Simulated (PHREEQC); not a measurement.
0.037 g of hydrous ferric oxide (600 m²/g; 0.2 weak and 0.005 strong sites per Fe, Dzombak-Morel constants, diffuse double layer) in 1 kg of water with 0.3 mol/kgw of an inert sodium salt and 9.4e-07 mol CdCl2 and 2.5e-05 mol PbCl2, at 25 °C; the pH is set by adding NaOH or the inert anion's acid. O2 is buffered at 0.21 atm. CO2 from the air is kept out. Nothing may precipitate in this run.

Base run: PHREEQC, ion-association model, wateq4f.dat. Each further column changes one thing. The table gives Pb sorbed (%).

```tsv
pH	base	no electrostatic term (-no_edl)	background salt from 0.3 to 0.03 mol/kgw	oxide from 0.037 to 0.18 g/kgw	0.00038 mol/kgw CuSO4 added
4	5.0	5.1	5.6	22.3	4.3
4.5	7.9	8.0	8.1	37.0	6.3
5	9.8	10.4	10.0	44.6	7.8
6	49.8	68.4	46.8	89.7	14.7
6.5	82.2	94.4	78.0	98.3	16.7
7	95.6	99.2	94.1	99.7	22.8
7.5	99.0	99.8	98.8	100.0	42.2
8.5	99.9	100.0	99.9	100.0	89.5
9	100.0	99.9	100.0	100.0	95.5
9.5	100.0	99.8	100.0	100.0	97.5
10	100.0	98.9	100.0	100.0	97.8
11	98.9	38.8	99.9	100.0	92.0
11.5	86.6	9.0	98.8	99.8	70.9
12	42.0	3.9	82.9	91.4	29.1
```

 In at least one series the solution becomes supersaturated in solids that the run did not let form, among them Cd(OH)2. The database's constant for dissolved Cu(OH)2 is higher than later reviews accept.
